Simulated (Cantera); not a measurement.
Input (Python, Cantera):

```python
import numpy as np
import cantera as ct

gas = ct.Solution("gri30.yaml")
gas.TPX = 423, 101325, {'C2H6': 1, 'O2': 2.19, 'N2': 8.22}
inlet = ct.Reservoir(gas, clone=True)
gas.equilibrate("HP")  # start burning
reactor = ct.IdealGasConstPressureReactor(gas, energy="on", clone=False)
exhaust = ct.Reservoir(gas, clone=True)
tau = [0.23, 0.076, 0.025, 0.0083, 0.0028, 0.00092, 0.00031, 0.0001, 3.4e-05, 1.1e-05, 3.7e-06][0]
for a, b in ((inlet, reactor), (reactor, exhaust)):
    ct.MassFlowController(a, b, mdot=lambda t: reactor.mass / tau)
net = ct.ReactorNet([reactor])
show = ['C2H6', 'O2', 'CO2', 'H2', 'HO2', 'H2O2']

rows = []
print(f"{'tau/s':>10s}{'T/K':>9s}" + "".join(f"{s:>11s}" for s in show))
for tau in [0.23, 0.076, 0.025, 0.0083, 0.0028, 0.00092, 0.00031, 0.0001, 3.4e-05, 1.1e-05, 3.7e-06]:
    net.initial_time = 0.0
    net.advance(30 * tau)
    before = gas.X
    net.advance(40 * tau)
    drift = np.max(np.abs(gas.X - before) / (gas.X + 1e-9))
    rows.append([gas.T, *gas[show].X, drift])
    print(f"{tau:10.3e}{gas.T:9.1f}" + "".join(f"{x:11.3e}" for x in gas[show].X))
```

Output:

```
     tau/s      T/K       C2H6         O2        CO2         H2        HO2       H2O2
 2.300e-01   1978.8  9.309e-07  7.509e-05  4.036e-02  8.462e-02  1.324e-08  1.124e-09
 7.600e-02   1978.5  2.640e-06  1.840e-04  4.070e-02  8.274e-02  3.564e-08  2.662e-09
 2.500e-02   1975.8  7.106e-06  4.187e-04  4.100e-02  8.038e-02  9.401e-08  6.423e-09
 8.300e-03   1968.7  1.828e-05  9.099e-04  4.104e-02  7.773e-02  2.465e-07  1.526e-08
 2.800e-03   1954.0  4.741e-05  2.007e-03  4.045e-02  7.447e-02  6.775e-07  3.681e-08
 9.200e-04   1918.3  1.431e-04  5.019e-03  3.808e-02  6.981e-02  2.312e-06  1.038e-07
 3.100e-04    423.0  8.764e-02  1.919e-01 -7.283e-17 -2.083e-16 -4.913e-19 -1.474e-18
 1.000e-04    423.0  8.764e-02  1.919e-01 -1.359e-19 -3.886e-19 -9.168e-22 -2.751e-21
 3.400e-05    423.0  8.764e-02  1.919e-01 -8.585e-21 -2.455e-20 -5.791e-23 -1.738e-22
 1.100e-05    423.0  8.764e-02  1.919e-01 -5.423e-22 -1.551e-21 -3.658e-24 -1.098e-23
 3.700e-06    423.0  8.764e-02  1.919e-01 -3.425e-23 -9.794e-23 -2.311e-25 -6.934e-25
```

Model: GRI-Mech 3.0 (53 species, 325 reactions), integrated in Cantera.
